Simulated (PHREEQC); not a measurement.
## Arsenic or selenium liquor: an equilibrium model

Consider water at 25 °C with 0.01 mol/kgw Na2HAsO4, 0.0014 mol/kgw H2SO4 and 0.082 mol/kgw FeCl3. Closed to the air; pH follows from the charge balance.

Computed with PHREEQC (ion-association model, wateq4f.dat).

Give the saturation index SI = log(IAP/K) of Halite (NaCl), Fe(OH)3(a) (Fe(OH)3), Scorodite (FeAsO4:2H2O), Hematite (Fe2O3), Goethite (FeOOH), Jarosite-Na (NaFe3(SO4)2(OH)6), before anything precipitates. Which could form?

Halite -4.30; Fe(OH)3(a) -1.51; Scorodite +0.30; Hematite +10.77; Goethite +4.38; Jarosite-Na -1.38. Supersaturated: Scorodite, Hematite, Goethite. (pH 2.03.)

The database's scorodite may be far more soluble than the real mineral, and it has no iron arsenate complexes; the constant wasn't checked at its source.
